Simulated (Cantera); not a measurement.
# Dilute partial oxidation

An isothermal, constant-pressure homogeneous reactor starts with 2.40 % C2H4, 1.44 % O2, 96.2 % N2, equivalence ratio 5.0, at 1475 K and 2.27 atm.

Cantera simulation using GRI-Mech 3.0 (53 species, 325 reactions); the numbers are that mechanism's predictions, not measurements. GRI-Mech 3.0 was tuned for natural gas; its chemistry of ethylene as a main component is partial and can be far from experiment. GRI-Mech 3.0 stops at C3 and has no aromatics, soot or wall deposition, so with more carbon than oxygen in the feed, carbon stays in small species such as C2H2 where larger ones or solid carbon would form.

```csv
t (s),x C2H4,x O2,x HO2,x CH3,x H,x CH2CO
2.00e-6,0.0240,0.0144,2.11e-10,3.32e-10,1.20e-9,5.59e-10
5.79e-6,0.0240,0.0144,2.61e-9,4.16e-9,6.18e-9,6.81e-9
1.68e-5,0.0240,0.0144,9.32e-8,1.48e-7,1.36e-7,2.43e-7
4.85e-5,0.0218,0.0132,6.66e-5,0.000289,0.000221,0.000605
0.000140,0.00963,0.00482,8.30e-6,0.000233,8.07e-5,0.00136
0.000406,0.00561,0.00232,1.77e-6,0.000110,3.69e-5,0.000705
0.00118,0.00289,0.00113,4.79e-7,5.34e-5,1.89e-5,0.000288
0.00340,0.00122,0.000543,1.43e-7,2.64e-5,9.60e-6,0.000100
0.00985,0.000467,0.000238,4.06e-8,1.33e-5,4.85e-6,3.24e-5
0.0285,0.000253,8.28e-5,9.02e-9,6.82e-6,2.45e-6,9.09e-6
0.0825,0.000219,1.72e-5,1.30e-9,4.05e-6,1.46e-6,2.20e-6
0.239,0.000218,6.62e-7,4.46e-11,3.36e-6,1.24e-6,9.58e-7
0.691,0.000223,7.87e-11,<1e-12,3.17e-6,1.25e-6,8.64e-7
2.00,0.000232,<1e-12,<1e-12,2.85e-6,1.29e-6,7.78e-7
```
x: mole fraction; the columns are a selection and need not sum to one.

Equilibrium at this temperature and pressure: C2H4 3.42e-5, O2 <1e-12, HO2 <1e-12, CH3 5.41e-7, H 1.64e-6, CH2CO 6.98e-9 (gas phase only).
